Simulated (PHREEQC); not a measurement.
Part of a PHREEQC output (ion-association model, phreeqc.dat) (species under 1e-09 mol/kgw left out):

```
Initial solution 1.

-----------------------------Solution composition------------------------------

	Elements           Molality       Moles

	C(4)              1.635e-02   1.635e-02  Equilibrium with CO2(g)
	F                 1.741e-01   1.741e-01
	Na                9.100e-03   9.100e-03

----------------------------Description of solution----------------------------

                                       pH  =   2.208      Charge balance
                                       pe  =   4.000
    Specific Conductance (µS/cm,  60°C)  = 5939
                        Density (g/cm³)  =   0.98483
                               Volume (L)  =   1.01987
                        Activity of water  =   0.997
                 Ionic strength (mol/kgw)  =   1.602e-02
                       Mass of water (kg)  =   1.000e+00
                 Total alkalinity (eq/kg)  =  -1.650e-01
                       Total CO2 (mol/kg)  =   1.635e-02
                       Temperature (°C)  =  60.00
                  Electrical balance (eq)  =  -5.121e-15
 Percent error, 100*(Cat-|An|)/(Cat+|An|)  =  -0.00
                               Iterations  =  11
                                  Total H  = 1.111774e+02
                                  Total O  = 5.553891e+01

----------------------------Distribution of species----------------------------

                                               Log       Log       Log    mole V
   Species          Molality    Activity  Molality  Activity     Gamma  cm³/mol

   H+              6.957e-03   6.200e-03    -2.158    -2.208    -0.050      0.00
   H2O             5.551e+01   9.966e-01     1.744    -0.001     0.000     18.32
C(4)          1.635e-02
   CO2             1.632e-02   1.638e-02    -1.787    -1.786     0.002     36.19
   (CO2)2          1.265e-05   1.269e-05    -4.898    -4.896     0.002     72.38
   HCO3-           1.536e-06   1.349e-06    -5.814    -5.870    -0.056     25.93
   NaHCO3          5.025e-09   5.044e-09    -8.299    -8.297     0.002      1.80
F             1.741e-01
   HF              1.516e-01   1.522e-01    -0.819    -0.818     0.002     13.56
   F-              9.611e-03   8.367e-03    -2.017    -2.077    -0.060     -1.67
   HF2-            6.407e-03   5.597e-03    -2.193    -2.252    -0.059     22.73
   NaF             3.807e-05   3.821e-05    -4.419    -4.418     0.002      8.15
Na            9.100e-03
   Na+             9.062e-03   7.936e-03    -2.043    -2.100    -0.058     -0.15
   NaF             3.807e-05   3.821e-05    -4.419    -4.418     0.002      8.15
   NaHCO3          5.025e-09   5.044e-09    -8.299    -8.297     0.002      1.80

------------------------------Saturation indices-------------------------------

  Phase               SI** log IAP   log K(333 K,   1 atm)

  CO2(g)           -0.00     -1.79   -1.78  CO2	 Pressure   1.0 atm, phi 0.996
  H2(g)           -12.56    -15.70   -3.14  H2
  H2O(g)           -0.71     -0.00    0.71  H2O
  O2(g)           -47.81    -50.87   -3.06  O2

**For a gas, SI = log10(fugacity). Fugacity = pressure * phi / 1 atm.
  For ideal gases, phi = 1.
```

What share of the F does its main species hold, and what mean charge does dissolved F carry?

HF holds 87 % of the F; over all its species the charge per F is -0.09.

This is a speciation only: nothing precipitates in the calculation. Species that the database lacks are ignored. Away from 25 °C the constants follow the database's enthalpies or fits; those with neither stay at their 25 °C values. Rows of some solids may be left out of the saturation table. The pe isn't typed and stays at its default of 4, so the indices of metals, sulfur and redox gases mean little. The printed conductance leaves out ions that have no diffusion coefficient in the database. Solids whose constants lack an enthalpy keep their 25 °C log K in the table.
